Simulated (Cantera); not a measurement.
Charge: 1 mol Si₃N₄, a varied amount of N₂O, 11 mol H₂, at 0.100 bar.

Cantera equilibrium calculation (NASA polynomials, part measured and part estimated; ideal gas, pure solids and liquids). Candidate condensed phases: H₂O, Si, SiO₂, Si₂N₂O, Si₃N₄; 35 gas species. Mutual solubility and eutectic melting of coexisting phases are not modelled. The tables hold silica as quartz up to 1696 K and as liquid above; real silica turns to tridymite and cristobalite and melts near 1996 K. The numbers say what is thermodynamically allowed, not how fast it happens.

Stable condensed phases, one row left out:

```
T in K \ n(N₂O) in mol
         0.17 0.47 0.77  1.1  1.4  1.7    2  2.3  2.6  2.8
   2073     A    A    A    A    A    A    A    A    A    A
   1973     A    A    A    A    A    A    A    A    A    A
   1873     A    B    B    B    B    C    C    C    C    C
   1673     D    D    D    D    D    E    E    E    E    E
   1573     D    D    D    D    D    E    E    E    E    E
   1473     D    D    D    D    D    E    E    E    E    E
   1373     D    D    D    D    D    E    E    E    E    E
   1273     D    D    D    D    D    E    E    E    E    E
   1173     D    D    D    D    D    E    E    E    E    E
   1073     D    D    D    D    D    E    E    E    E    E
    973     D    D    D    D    D    E    E    E    E    E
```

A: Si; B: Si + Si₂N₂O; C: Si₂N₂O; D: Si₂N₂O + Si₃N₄; E: SiO₂ + Si₂N₂O.

### Question
Give the row for 1773 K.

### Answer
0.17: Si + Si₂N₂O + Si₃N₄; 0.47: Si + Si₂N₂O + Si₃N₄; 0.77: Si₂N₂O + Si₃N₄; 1.1: Si₂N₂O + Si₃N₄; 1.4: Si₂N₂O + Si₃N₄; 1.7: Si₂N₂O; 2: SiO₂ + Si₂N₂O; 2.3: SiO₂ + Si₂N₂O; 2.6: SiO₂ + Si₂N₂O; 2.8: SiO₂ + Si₂N₂O.
